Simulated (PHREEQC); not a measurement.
Make-up at 25 °C: 0.34 mol HF, 0.063 mol H2SiF6, 0.46 mol H3BO3 and 0.11 mol H2SO4 per kg of water. Closed to the air; pH follows from the charge balance.

The numbers come from PHREEQC with the ion-association model, phreeqc.dat.

Give the saturation index SI = log(IAP/K) of Quartz (SiO2), Chalcedony (SiO2), SiO2(a) (SiO2), before anything precipitates. Which could form?

Quartz +2.59; Chalcedony +2.16; SiO2(a) +1.32. Supersaturated: Quartz, Chalcedony, SiO2(a). (pH 0.61.)

SiF6-2 is the database's only silicon fluoride. Real BF4- forms and hydrolyses slowly; the run takes it at equilibrium.
